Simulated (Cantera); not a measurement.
## Thermodynamics of carbon deposition, reforming and gasification, feed C2H4 + O2 + N2

Charge: 1 mol C2H4, 0.085 mol O2, 0.34 mol N2, held at 2075 K and 0.130 bar.

Cantera equilibrium calculation (NASA polynomials, part measured and part estimated; ideal gas, pure solids and liquids). Candidate condensed phases: C, C6H6, C7H8, C8H18, H2O; 136 gas species. The numbers say what is thermodynamically allowed, not how fast it happens.

```yaml
x(H2): 0.787
x(N2): 0.132
x(CO): 0.0675
x(H): 0.00655
x(HCN): 0.00631
x(C2H2 (acetylene)): 0.000976
x(HNC): 0.000409
x(CH4): 2.82e-5
x(CH3): 4.60e-6
n(C(graphite)): 1.81 mol
gas_amount: 2.518 mol
```
